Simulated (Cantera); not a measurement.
CH4 + CO2 + N2 (carbon deposition, reforming and gasification)

Charge: 1 mol CH4, 0.028 mol CO2, 34 mol N2, at 13300 Pa.

Equilibrium computed with Cantera from the NASA thermochemical tables; the gas is ideal and each condensed phase is pure. Candidate condensed phases: C, C6H6, C7H8, C8H18, H2O; 169 gas species. Ions and electrons are included (thermal ionisation). Rates play no part.

```tsv
T (K)	x N2	x H	x N	x H2	x C	x HCN	x CN	n C(graphite)
2000	0.941	0.00103	2.40e-9	0.0531	2.28e-10	0.00330	1.50e-6	0.843
2500	0.928	0.0138	7.71e-7	0.0401	1.25e-6	0.0137	0.000272	0.369
3000	0.902	0.0558	3.62e-5	0.0167	0.000226	0.0146	0.00505	0
3500	0.878	0.0934	0.000569	0.00334	0.00326	0.00330	0.0143	0
4000	0.867	0.102	0.00453	0.000541	0.0102	0.000341	0.0134	0
4500	0.850	0.101	0.0227	0.000115	0.0162	3.53e-5	0.00826	0
5000	0.795	0.0985	0.0810	3.13e-5	0.0193	4.53e-6	0.00457	0
```
x: gas mole fraction; n: condensed amount in mol.

From 2000 K to 2500 K the condensed part is C(graphite). From 3000 K to 5000 K nothing is condensed. The main C-bearing gas is HCN at 2000 K and C at 5000 K.
